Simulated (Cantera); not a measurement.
An isothermal, constant-pressure homogeneous reactor starts with C2H4 : O2 : N2 = 0.0063 : 0.04 : 1 (molar parts), at 1400 K and 760 Torr.

Computed with Cantera and GRI-Mech 3.0 (53 species, 325 reactions). GRI-Mech 3.0 was tuned for natural gas; its chemistry of ethylene as a main component is partial and can be far from experiment. The temperature is held fixed by assumption; the heat of reaction is taken as removed at once.

x: mole fraction; the columns are a selection and need not sum to one.

```csv
t (s),x C2H4,x O2,x H2,x NO,x N2O,x OH,x H2O2
2.00e-6,0.00602,0.0382,1.91e-8,<1e-12,<1e-12,2.95e-12,<1e-12
1.72e-5,0.00602,0.0382,1.65e-7,<1e-12,<1e-12,2.03e-10,<1e-12
0.000148,0.00589,0.0381,3.02e-5,5.45e-12,1.95e-10,2.21e-5,2.47e-7
0.00127,<1e-12,0.0211,0.000202,2.26e-6,…,0.000399,2.08e-7
0.0110,<1e-12,0.0202,6.27e-6,2.55e-6,…,7.03e-5,1.90e-8
0.0942,<1e-12,0.0202,1.74e-7,2.58e-6,…,1.25e-5,8.13e-10
0.811,<1e-12,0.0202,3.87e-8,2.59e-6,…,5.98e-6,1.94e-10
6.97,<1e-12,0.0202,3.83e-8,2.59e-6,1.75e-8,5.94e-6,1.92e-10
60.0,<1e-12,0.0202,3.83e-8,2.63e-6,1.75e-8,5.94e-6,1.92e-10
```

Problem. What belongs in the gaps?

Solution. 
- 0.00127, x N2O: 4.06e-7
- 0.0110, x N2O: 7.08e-7
- 0.0942, x N2O: 4.59e-7
- 0.811, x N2O: 1.95e-8
